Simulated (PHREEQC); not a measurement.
PHREEQC input (Pitzer model, pitzer.dat):

```
SOLUTION 1
  temp 90
  units mol/kgw
  pH 7 charge
  Cl 0.0012
  S(6) 6.1e-05
  Mn 6.1e-05
END
```

Output (species under 1e-08 mol/kgw left out):

```
Initial solution 1.

-----------------------------Solution composition------------------------------

	Elements           Molality       Moles

	Cl                1.200e-03   1.200e-03
	Mn                6.100e-05   6.100e-05
	S(6)              6.100e-05   6.100e-05

----------------------------Description of solution----------------------------

                                       pH  =   2.950      Charge balance
                                       pe  =   4.000
    Specific Conductance (µS/cm,  90°C)  = 1413
                        Density (g/cm³)  =   0.96534
                               Volume (L)  =   1.03596
                        Activity of water  =   1.000
                 Ionic strength (mol/kgw)  =   1.396e-03
                       Mass of water (kg)  =   1.000e+00
                 Total alkalinity (eq/kg)  =  -1.200e-03
                       Temperature (°C)  =  90.00
                  Electrical balance (eq)  =  -2.126e-13
 Percent error, 100*(Cat-|An|)/(Cat+|An|)  =  -0.00
                               Iterations  =  10
                         Gamma iterations  =   3
                      Osmotic coefficient  =   0.98248
                         Density of water  =   0.96531
                                  Total H  = 1.110136e+02
                                  Total O  = 5.550646e+01

----------------------------Distribution of species----------------------------

                                                    MacInnes  MacInnes
                                MacInnes       Log       Log       Log    mole V
   Species          Molality    Activity  Molality  Activity     Gamma  cm³/mol

   H+              1.176e-03   1.121e-03    -2.930    -2.950    -0.021      0.00
   H2O             5.551e+01   1.000e+00     1.744    -0.000     0.000     18.66
Cl            1.200e-03
   Cl-             1.200e-03   1.144e-03    -2.921    -2.942    -0.021     16.83
Mn            6.100e-05
   Mn+2            6.100e-05   5.003e-05    -4.215    -4.301    -0.086    -22.22
S(6)          6.100e-05
   SO4-2           3.680e-05   2.999e-05    -4.434    -4.523    -0.089     13.75
   HSO4-           2.420e-05   2.308e-05    -4.616    -4.637    -0.021     41.06

------------------------------Saturation indices-------------------------------

  Phase               SI** log IAP   log K(363 K,   1 atm)

  H2O(g)           -0.16     -0.00    0.16  H2O

**For a gas, SI = log10(fugacity). Fugacity = pressure * phi / 1 atm.
  For ideal gases, phi = 1.
```

This is a speciation only: nothing precipitates in the calculation. Complexes and solids missing from the database can't appear. At this temperature some constants are extrapolated from 25 °C, and those without enthalpy data are left unchanged. Rows of some solids may be left out of the saturation table. The pe isn't typed and stays at its default of 4, so the indices of metals, sulfur and redox gases mean little. Solids whose constants lack an enthalpy keep their 25 °C log K in the table.
